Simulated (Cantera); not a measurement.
A closed system holds: 1 mol acetone, 1.1 mol H2, 31 mol N2, held at 0.133 bar.

Equilibrium computed with Cantera from the NASA thermochemical tables; the gas is ideal and each condensed phase is pure. Candidate condensed phases: C, C6H6, C7H8, C8H18, H2O; 169 gas species. Ions and electrons are included (thermal ionisation). The feed counts by its element totals alone. The numbers say what is thermodynamically allowed, not how fast it happens. All values below are at 2227 °C.

Base state: N2 0.839, H2 0.0902, CO 0.0274, H 0.0207, HCN 0.0195, HNC 0.00228, C2H2 (acetylene) 0.000975, CN 0.000258 (mole fractions); condensed: C(graphite).

Problem. What changes in the equilibrium state with this change: H2 from 1.1 to 5.5 mol?

Solution. 
```json
[
 {"species": "N2", "before": "0.839", "after": "0.740"},
 {"species": "H2", "before": "0.0902", "after": "0.176"},
 {"species": "H", "before": "0.0207", "after": "0.0289"},
 {"species": "HCN", "before": "0.0195", "after": "0.0256"},
 {"species": "CO", "before": "0.0274", "after": "0.0243"},
 {"species": "C2H2 (acetylene)", "before": "0.000975", "after": "0.00191"},
 {"species": "C2H", "before": "1.61e-5", "after": "2.24e-5"},
 {"species": "HNC", "before": "0.00228", "after": "0.00299"},
 {"species": "C(graphite), mol", "before": "1.12", "after": "0.651"}
]
```
